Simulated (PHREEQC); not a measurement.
PHREEQC input (ion-association model, phreeqc.dat):

```
SOLUTION 1
  temp 6.9
  units mg/L
  pH 3.91
  pe 12.8
  Na 69.4
  K 53.4
  Ca 126
  Mg 99.7
  Cl 242
  S(6) 624 as SO4
  Sr 39.3
  Li 0.0653
END
```

Output:

```
Initial solution 1.

-----------------------------Solution composition------------------------------

	Elements           Molality       Moles

	Ca                3.148e-03   3.148e-03
	Cl                6.835e-03   6.835e-03
	K                 1.367e-03   1.367e-03
	Li                9.422e-06   9.422e-06
	Mg                4.106e-03   4.106e-03
	Na                3.023e-03   3.023e-03
	S(6)              6.504e-03   6.504e-03
	Sr                4.491e-04   4.491e-04

----------------------------Description of solution----------------------------

                                       pH  =   3.910
                                       pe  =  12.800
    Specific Conductance (µS/cm,   7°C)  = 1216
                        Density (g/cm³)  =   1.00109
                               Volume (L)  =   1.00016
                        Activity of water  =   1.000
                 Ionic strength (mol/kgw)  =   2.831e-02
                       Mass of water (kg)  =   1.000e+00
                 Total alkalinity (eq/kg)  =  -1.669e-04
                       Temperature (°C)  =   6.90
                  Electrical balance (eq)  =   1.296e-04
 Percent error, 100*(Cat-|An|)/(Cat+|An|)  =   0.38
                               Iterations  =   4
                                  Total H  = 1.110126e+02
                                  Total O  = 5.553223e+01

----------------------------Distribution of species----------------------------

                                               Log       Log       Log    mole V
   Species          Molality    Activity  Molality  Activity     Gamma  cm³/mol

   H+              1.399e-04   1.230e-04    -3.854    -3.910    -0.056      0.00
   OH-             2.122e-11   1.806e-11   -10.673   -10.743    -0.070     -5.17
   H2O             5.551e+01   9.996e-01     1.744    -0.000     0.000     18.02
Ca            3.148e-03
   Ca+2            2.556e-03   1.414e-03    -2.592    -2.850    -0.257    -18.22
   CaSO4           5.913e-04   5.952e-04    -3.228    -3.225     0.003      6.59
   CaHSO4+         4.515e-07   3.868e-07    -6.345    -6.413    -0.067     (0)
   CaOH+           2.225e-12   1.906e-12   -11.653   -11.720    -0.067     (0)
Cl            6.835e-03
   Cl-             6.835e-03   5.830e-03    -2.165    -2.234    -0.069     17.24
H(0)          6.479e-37
   H2              3.240e-37   3.261e-37   -36.490   -36.487     0.003     28.63
K             1.367e-03
   K+              1.349e-03   1.149e-03    -2.870    -2.940    -0.070      8.32
   KSO4-           1.831e-05   1.578e-05    -4.737    -4.802    -0.064     33.45
Li            9.422e-06
   Li+             9.311e-06   8.058e-06    -5.031    -5.094    -0.063     -0.69
   LiSO4-          1.119e-07   9.622e-08    -6.951    -7.017    -0.065     (0)
Mg            4.106e-03
   Mg+2            3.372e-03   1.893e-03    -2.472    -2.723    -0.251    -20.78
   MgSO4           7.343e-04   7.391e-04    -3.134    -3.131     0.003      4.92
   MgOH+           1.129e-11   9.803e-12   -10.947   -11.009    -0.061     (0)
Na            3.023e-03
   Na+             2.986e-03   2.566e-03    -2.525    -2.591    -0.066     -2.56
   NaSO4-          3.611e-05   3.114e-05    -4.442    -4.507    -0.064     15.03
   NaOH            4.605e-24   4.635e-24   -23.337   -23.334     0.003     (0)
O(0)          4.703e-26
   O2              2.351e-26   2.367e-26   -25.629   -25.626     0.003     28.55
S(6)          6.504e-03
   SO4-2           5.011e-03   2.735e-03    -2.300    -2.563    -0.263     11.31
   MgSO4           7.343e-04   7.391e-04    -3.134    -3.131     0.003      4.92
   CaSO4           5.913e-04   5.952e-04    -3.228    -3.225     0.003      6.59
   SrSO4           8.531e-05   8.587e-05    -4.069    -4.066     0.003     23.32
   NaSO4-          3.611e-05   3.114e-05    -4.442    -4.507    -0.064     15.03
   HSO4-           2.656e-05   2.275e-05    -4.576    -4.643    -0.067     38.59
   KSO4-           1.831e-05   1.578e-05    -4.737    -4.802    -0.064     33.45
   CaHSO4+         4.515e-07   3.868e-07    -6.345    -6.413    -0.067     (0)
   LiSO4-          1.119e-07   9.622e-08    -6.951    -7.017    -0.065     (0)
Sr            4.491e-04
   Sr+2            3.638e-04   2.020e-04    -3.439    -3.695    -0.255    -17.04
   SrSO4           8.531e-05   8.587e-05    -4.069    -4.066     0.003     23.32
   SrOH+           9.787e-14   8.417e-14   -13.009   -13.075    -0.065     (0)

------------------------------Saturation indices-------------------------------

  Phase               SI** log IAP   log K(280 K,   1 atm)

  Celestite         0.31     -6.26   -6.56  SrSO4
  Gypsum           -0.82     -5.41   -4.60  CaSO4:2H2O
  H2(g)           -33.44    -36.49   -3.04  H2
  H2O(g)           -2.00     -0.00    2.00  H2O
  Halite           -6.38     -4.83    1.55  NaCl
  O2(g)           -22.89    -25.63   -2.73  O2
  Sylvite          -5.98     -5.17    0.80  KCl

**For a gas, SI = log10(fugacity). Fugacity = pressure * phi / 1 atm.
  For ideal gases, phi = 1.
```

This is a speciation only: nothing precipitates in the calculation. Examples of supersaturated solids here: Celestite. Others may be too. At this temperature some constants are extrapolated from 25 °C, and those without enthalpy data are left unchanged. Rows of some solids may be left out of the saturation table. Solids whose constants lack an enthalpy keep their 25 °C log K in the table.
